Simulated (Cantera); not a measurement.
Cantera with NASA thermochemical tables; ideal gases at 1 bar, condensed phases pure. Values are per mole of reaction as written; species without (g) are pure solids or liquids, kept so even where they would boil at 1 bar. TiO: taken at fixed stoichiometry.

3 Ti₂O₃ → O₃(g) + 6 TiO

| T (K) | ΔH° (kJ) | ΔS° (J/K) | ΔG° (kJ) | log10 K |
|---|---|---|---|---|
| 450 | 1443.4 | 202.9 | 1352.1 | -156.94 |
| 460 | 1442.6 | 201.1 | 1350.1 | -153.30 |
| 470 | 1441.7 | 199.2 | 1348.1 | -149.82 |
| 480 | … | … | … | … |
| 490 | 1437.2 | 189.8 | 1344.2 | -143.30 |
| 500 | 1436.7 | 188.7 | 1342.4 | -140.23 |
| 510 | 1436.2 | 187.6 | 1340.5 | -137.29 |
| 520 | … | … | … | … |
| 530 | 1435.1 | 185.6 | 1336.8 | -131.74 |
| 540 | 1434.6 | 184.6 | 1334.9 | -129.12 |

### Question
What belongs in the gaps?

### Answer

- 480, ΔH° (kJ): 1437.8
- 480, ΔS° (J/K): 190.9
- 480, ΔG° (kJ): 1346.2
- 480, log10 K: -146.49
- 520, ΔH° (kJ): 1435.6
- 520, ΔS° (J/K): 186.6
- 520, ΔG° (kJ): 1338.6
- 520, log10 K: -134.46
